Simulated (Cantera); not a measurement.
Standard-state values (1 bar) from the NASA 1993 polynomials, evaluated with Cantera. Values are per mole of reaction as written; species without (g) are pure solids or liquids, kept so even where they would boil at 1 bar.

**Question.** Between 300 and 1875 K, where is each reaction favourable under standard conditions?
- 2 LiOH ⇌ Li2O + H(g) + OH(g)
- 2 Li + 2 LiOH ⇌ 2 Li2O + H2(g)
- 3 Li2O + O3(g) + 6 H(g) ⇌ 6 LiOH

**Answer.** 
- 2 LiOH ⇌ Li2O + H(g) + OH(g): ΔG° is 553 kJ at 300 K and 250 kJ at 1875 K; it stays positive (K < 1). ΔH° is 609 kJ and ΔS° 192 J/K at 1875 K.
- 2 Li + 2 LiOH ⇌ 2 Li2O + H2(g): ΔG° is -246 kJ at 300 K and -226 kJ at 1875 K; it stays negative (K > 1). ΔH° is -185 kJ and ΔS° 22 J/K at 1875 K.
- 3 Li2O + O3(g) + 6 H(g) ⇌ 6 LiOH: ΔG° is -2328 kJ at 300 K and -1328 kJ at 1875 K; it stays negative (K > 1). ΔH° is -2541 kJ and ΔS° -647 J/K at 1875 K.
